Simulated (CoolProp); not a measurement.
A single-stage vapour-compression cycle with CF3OCH3 (HFE-143m): evaporating at 278.15 K (dew point), condensing at 345.15 K (bubble point), superheat 5 K, subcooling 8 K, compressor efficiency 0.85, no pressure losses. Each further row changes one setting.

The numbers come from the reference Helmholtz-energy equation of state, Akasaka 2012 in CoolProp.

| case | cooling COP | pressure ratio | discharge temperature (K) | refrigerating effect (kJ/kg) | volumetric capacity (kJ/m³) |
|---|---|---|---|---|---|
| as stated | 2.42 | 6.12 | 355.6 | 109 | 1570 |
| evaporating temperature 283.15 K | 2.75 | ___ | 354.9 | 113 | 1900 |
| condensing temperature 340.15 K | 2.76 | 5.48 | 350.3 | 118 | 1690 |
| subcooling 13 K | ___ | 6.12 | 355.6 | 118 | 1690 |
| superheat 15 K | ___ | 6.12 | 364.7 | 119 | ___ |
| compressor efficiency 0.75 | 2.13 | 6.12 | 359.9 | 109 | 1570 |

Task: Complete the blanks.

Result: 
- evaporating temperature 283.15 K, pressure ratio: 5.18
- subcooling 13 K, cooling COP: 2.60
- superheat 15 K, cooling COP: 2.49
- superheat 15 K, volumetric capacity (kJ/m³): 1630
